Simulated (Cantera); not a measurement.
A perfectly stirred reactor is fed with C2H4 : O2 : N2 : H2 = 1 : 2.73 : 10.3 : 0.043 (molar parts), equivalence ratio 1.1, at 1.01 bar; it is adiabatic with a 325 K inlet, and is followed from long to short residence time, starting on the burning branch (τ in s: 0.11, 0.056, 0.028, 0.014, 0.0068, 0.0034, 0.0017, 0.00084, 0.00042, 0.00021, 0.0001, 5.1e-05).

Computed with Cantera and GRI-Mech 3.0 (53 species, 325 reactions). GRI-Mech 3.0 was tuned for natural gas; its chemistry of ethylene as a main component is partial and can be far from experiment.

Predict: blow-out, bracketed by the residence times tried; x(C2H4) at τ = 0.110 s; x(O2) at τ = 0.110 s; x(HCO) at τ = 0.110 s; x(C2H2) at τ = 0.110 s; x(H2) at τ = 0.110 s; x(C2H4) at τ = 1.70 ms; x(O2) at τ = 1.70 ms; x(HCO) at τ = 1.70 ms; x(C2H2) at τ = 1.70 ms; x(H2) at τ = 1.70 ms.


```
Property                                                                           Value
------------------------------------------------  --------------------------------------
blow-out, bracketed by the residence times tried  burning at 51.0 µs, the shortest tried
x(C2H4) at τ = 0.110 s                                                           8.27e-7
x(O2) at τ = 0.110 s                                                             0.00334
x(HCO) at τ = 0.110 s                                                            3.16e-8
x(C2H2) at τ = 0.110 s                                                           2.21e-6
x(H2) at τ = 0.110 s                                                             0.00933
x(C2H4) at τ = 1.70 ms                                                           2.31e-5
x(O2) at τ = 1.70 ms                                                              0.0117
x(HCO) at τ = 1.70 ms                                                            1.21e-6
x(C2H2) at τ = 1.70 ms                                                           2.45e-5
x(H2) at τ = 1.70 ms                                                              0.0139
```
